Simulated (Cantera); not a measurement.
What does this Cantera script print?

```python
import numpy as np
import cantera as ct

gas_names = """
    F FO FO2 F2 F2O FS2F,fluorodisu O O2 O3 S SF SF2 SF3 SF4 SF5 SF6 SO SOF2 SO2 SO2F2 SO3 S2
    S2F2,thiothiony S2O S8
""".split()
cond_names = """
    S(cr1) S(cr2) S(L)
""".split()


def load(file, names, dense=False):
    # The tables refer to 1 bar. Condensed volumes are neglected.
    table = {s.name: s for s in ct.Species.list_from_file(file)}
    out = []
    for n in names:
        d = dict(table[n].input_data)
        d["thermo"] = dict(d["thermo"], **{"reference-pressure": 1e5})
        if dense:
            d["equation-of-state"] = {"model": "constant-volume", "density": "1e6 g/cm^3"}
        out.append(ct.Species.from_dict(d))
    return out


gas = ct.Solution(thermo="ideal-gas", species=load("nasa_gas.yaml", gas_names))
cond = {s.name: ct.Solution(thermo="fixed-stoichiometry", species=[s], name=s.name)
        for s in load("nasa_condensed.yaml", cond_names, dense=True)}
atoms = {
    'SF6': {'S': 1, 'F': 6},
    'O2': {'O': 2},
}
top_T = {}  # K; cautious upper limits of use, not melting points


def equilibrate(T, P, feed):
    n = {}
    for name, mol in feed.items():
        for a, k in atoms[name].items():
            n[a] = n.get(a, 0.0) + k * mol
    gas.TPX = T, P, n
    mass = sum(n.values()) * gas.mean_molecular_weight
    gas.equilibrate("TP")
    valid = [c for c in cond.values() if c.min_temp <= T <= top_T.get(c.name, c.max_temp)]
    mix = ct.Mixture([(gas, mass / gas.mean_molecular_weight)] + [(c, 0.0) for c in valid])
    mix.T, mix.P = T, P
    mix.equilibrate("TP", solver="vcs", rtol=1e-11, max_steps=5000)
    return mix


results = []
feed = {'SF6': 1, 'O2': 0.086}  # mol
P = 1333.22  # Pa
for T in [2873, 2923, 2973, 3023, 3073, 3123, 3173, 3223, 3273, 3323, 3373, 3423]:
    mix = equilibrate(T, P, feed)
    results.append((T, P, feed, dict(zip(mix.species_names, mix.species_moles))))

top = {s: max(r[3][s] / sum(r[3][g] for g in gas_names) for r in results) for s in gas_names}
cols = sorted((s for s in top if top[s] > 0.001), key=lambda s: -top[s])[:9]
seen = [c for c in cond_names if any(r[3].get(c, 0) > 1e-12 for r in results)]
print("log10 of partial pressures in bar; condensed amounts in mol")
print(f"{'T/K':>10s}" + "".join(f"{s[:9]:>10s}" for s in cols + seen))
for T, P, feed, n in results:
    ng = sum(n[g] for g in gas_names)
    print(f"{T:10.4g}" + "".join(f"{np.log10(max(n[s] / ng * P / 1e5, 1e-99)):10.3f}" for s in cols)
          + "".join(f"{n.get(c, 0):10.4g}" for c in seen))
```

Output:

```
log10 of partial pressures in bar; condensed amounts in mol
       T/K         F         S         O        SO        S2        SF
      2873    -1.943    -2.829    -4.062    -3.650    -4.128    -4.328
      2923    -1.944    -2.813    -3.957    -3.694    -4.231    -4.424
      2973    -1.945    -2.799    -3.866    -3.750    -4.334    -4.518
      3023    -1.946    -2.786    -3.789    -3.816    -4.436    -4.611
      3073    -1.947    -2.776    -3.725    -3.892    -4.539    -4.702
      3123    -1.948    -2.767    -3.673    -3.977    -4.640    -4.791
      3173    -1.949    -2.759    -3.633    -4.070    -4.741    -4.879
      3223    -1.950    -2.753    -3.601    -4.169    -4.841    -4.965
      3273    -1.950    -2.749    -3.576    -4.272    -4.940    -5.050
      3323    -1.951    -2.745    -3.557    -4.378    -5.038    -5.133
      3373    -1.951    -2.742    -3.543    -4.486    -5.134    -5.214
      3423    -1.952    -2.740    -3.532    -4.594    -5.228    -5.293
```

These are equilibrium values from Cantera (NASA tables, ideal gas, pure condensed phases), not measurements of a reactor.
